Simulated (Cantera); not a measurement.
An adiabatic, constant-volume homogeneous reactor starts with C2H4 : O2 : N2 = 1 : 8.57 : 32.2 (molar parts), at 1725 K and 3750 Torr. Integrator tolerance rtol = 1e-08.

Cantera simulation using GRI-Mech 3.0 (53 species, 325 reactions); the numbers are that mechanism's predictions, not measurements. GRI-Mech 3.0 was tuned for natural gas; its chemistry of ethylene as a main component is partial and can be far from experiment.

Problem. What does this change do: pressure from 3750 Torr to 975 Torr?

Solution. 
```
quantity                                                              before                                      after
---------------------------------  -----------------------------------------  -----------------------------------------
time of steepest temperature rise                                    4.79 µs                                    16.6 µs
temperature at 0.200 s                                                2619 K                                     2577 K
equilibrium temperature                                               2619 K                                     2577 K
x(C2H4) at 0.200 s                     <1e-12 (gas-phase equilibrium <1e-12)      <1e-12 (gas-phase equilibrium <1e-12)
x(O2) at 0.200 s                         0.121 (gas-phase equilibrium 0.121)        0.121 (gas-phase equilibrium 0.121)
x(CH3) at 0.200 s                      <1e-12 (gas-phase equilibrium <1e-12)      <1e-12 (gas-phase equilibrium <1e-12)
x(HCO) at 0.200 s                  9.40e-10 (gas-phase equilibrium 9.40e-10)  8.26e-10 (gas-phase equilibrium 8.26e-10)
x(C2H6) at 0.200 s                     <1e-12 (gas-phase equilibrium <1e-12)      <1e-12 (gas-phase equilibrium <1e-12)
x(H2O) at 0.200 s                      0.0434 (gas-phase equilibrium 0.0434)      0.0420 (gas-phase equilibrium 0.0420)
x(HCN) at 0.200 s                  1.01e-11 (gas-phase equilibrium 1.01e-11)  8.26e-12 (gas-phase equilibrium 8.26e-12)
```

Problem. What does this change do: initial temperature 1725 to 1573 K?

Solution. 
```json
[
 {"quantity": "time of steepest temperature rise", "before": "4.79 µs", "after": "8.60 µs"},
 {"quantity": "temperature at 0.200 s", "before": "2619 K", "after": "2518 K"},
 {"quantity": "equilibrium temperature", "before": "2619 K", "after": "2518 K"},
 {"quantity": "x(C2H4) at 0.200 s", "before": "<1e-12 (gas-phase equilibrium <1e-12)", "after": "<1e-12 (gas-phase equilibrium <1e-12)"},
 {"quantity": "x(O2) at 0.200 s", "before": "0.121 (gas-phase equilibrium 0.121)", "after": "0.123 (gas-phase equilibrium 0.123)"},
 {"quantity": "x(CH3) at 0.200 s", "before": "<1e-12 (gas-phase equilibrium <1e-12)", "after": "<1e-12 (gas-phase equilibrium <1e-12)"},
 {"quantity": "x(HCO) at 0.200 s", "before": "9.40e-10 (gas-phase equilibrium 9.40e-10)", "after": "3.44e-10 (gas-phase equilibrium 3.44e-10)"},
 {"quantity": "x(C2H6) at 0.200 s", "before": "<1e-12 (gas-phase equilibrium <1e-12)", "after": "<1e-12 (gas-phase equilibrium <1e-12)"},
 {"quantity": "x(H2O) at 0.200 s", "before": "0.0434 (gas-phase equilibrium 0.0434)", "after": "0.0447 (gas-phase equilibrium 0.0447)"},
 {"quantity": "x(HCN) at 0.200 s", "before": "1.01e-11 (gas-phase equilibrium 1.01e-11)", "after": "3.08e-12 (gas-phase equilibrium 3.08e-12)"}
]
```
